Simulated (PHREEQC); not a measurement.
0.1 mol of Chalcedony (SiO2) is brought to equilibrium with 1 kg of water holding 0.03 mol/kgw NaCl, at 25 °C, the pH being set by adding NaOH or HCl. O2 is buffered at 0.21 atm. The system is closed to CO2. Only these solids could form: Chalcedony.

Model: ion-association model, wateq4f.dat, run in PHREEQC.

```tsv
pH	dissolved Si (mol/kgw)	H3SiO4- (mol/kgw)
4	0.000278	4.88e-10
4.5	0.000278	1.54e-9
5	0.000278	4.88e-9
5.5	0.000278	1.54e-8
6	0.000279	4.88e-8
6.5	0.000279	1.54e-7
7	0.000279	4.88e-7
7.5	0.000280	1.54e-6
8	0.000283	4.88e-6
8.5	0.000294	1.54e-5
9	0.000327	4.88e-5
9.5	0.000433	0.000154
10	0.000768	0.000489
```
